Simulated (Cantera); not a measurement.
A perfectly stirred reactor is fed with C₂H₆ : O₂ : N₂ = 0.016 : 0.034 : 1 (molar parts), equivalence ratio 1.6, at 160000 Pa; it is held at 1248 K, and followed from long to short residence time.

Model: GRI-Mech 3.0 (53 species, 325 reactions), integrated in Cantera. The temperature is held fixed by assumption; the heat of reaction is taken as removed at once.

### Question
What does this change do: C2H6 0.016 to 0.0037 parts?

### Answer
```tsv
quantity	before	after
x(C₂H₆) at τ = 3.70 s	3.43e-5	4.79e-7
x(O₂) at τ = 3.70 s	0.000485	0.0203
x(CO) at τ = 3.70 s	0.0159	3.28e-5
x(NO) at τ = 3.70 s	1.21e-9	6.08e-7
x(H₂O) at τ = 3.70 s	0.0260	0.0107
x(C₂H₆) at τ = 28.0 ms	0.000540	1.06e-5
x(O₂) at τ = 28.0 ms	0.00627	0.0208
x(CO) at τ = 28.0 ms	0.0185	0.000838
x(NO) at τ = 28.0 ms	6.58e-9	9.23e-8
x(H₂O) at τ = 28.0 ms	0.0237	0.0105
```

### Question
What does this change do: O2 0.034 to 0.0061 parts?

### Answer
```
quantity                  before     after
----------------------  --------  --------
x(C₂H₆) at τ = 3.70 s    3.43e-5   9.49e-5
x(O₂) at τ = 3.70 s     0.000485  0.000111
x(CO) at τ = 3.70 s       0.0159   0.00838
x(NO) at τ = 3.70 s      1.21e-9  9.30e-11
x(H₂O) at τ = 3.70 s      0.0260   0.00238
x(C₂H₆) at τ = 28.0 ms  0.000540   0.00173
x(O₂) at τ = 28.0 ms     0.00627   0.00127
x(CO) at τ = 28.0 ms      0.0185   0.00595
x(NO) at τ = 28.0 ms     6.58e-9  8.22e-10
x(H₂O) at τ = 28.0 ms     0.0237   0.00258
```
GRI-Mech 3.0 stops at C3 and has no aromatics, soot or wall deposition, so with more carbon than oxygen in the feed, carbon stays in small species such as C2H2 where larger ones or solid carbon would form.
